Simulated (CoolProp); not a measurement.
A single-stage vapour-compression cycle with the fluid: evaporating at 247.15 K (dew point), condensing at 312.15 K (bubble point), superheat 5 K, subcooling 5 K, compressor efficiency 0.6, no pressure losses. The same conditions are run with several fluids, on thermodynamics alone (safety and materials aside).

The numbers come from the reference Helmholtz-energy equation of state of each fluid (R236FA: Pan 2012; hydrogen sulfide: Lemmon 2006; R142b: Lemmon 2006; fluoroethane (R161): Wu 2012; R1123: Akasaka 2020; R21: Platzer 1990) in CoolProp. The equations of Platzer and Polt are older, rougher fits.

Rank R236FA, hydrogen sulfide, R142b, fluoroethane (R161), R1123, R21 by cooling COP, highest first.

R21 (1.89), R142b (1.81), fluoroethane (R161) (1.76), hydrogen sulfide (1.70), R236FA (1.67), R1123 (1.47)

```
fluid                pressure ratio  discharge temperature (K)  refrigerating effect (kJ/kg)  volumetric capacity (kJ/m³)
-------------------  --------------  -------------------------  ----------------------------  ---------------------------
R236FA                         13.1                      334.6                           103                          245
hydrogen sulfide               6.34                      476.0                           380                         2900
R142b                          10.5                      363.0                           160                          381
fluoroethane (R161)            7.94                      387.8                           288                         1160
R1123                          6.36                      360.0                           110                         2220
R21                            13.7                      422.7                           198                          206
```
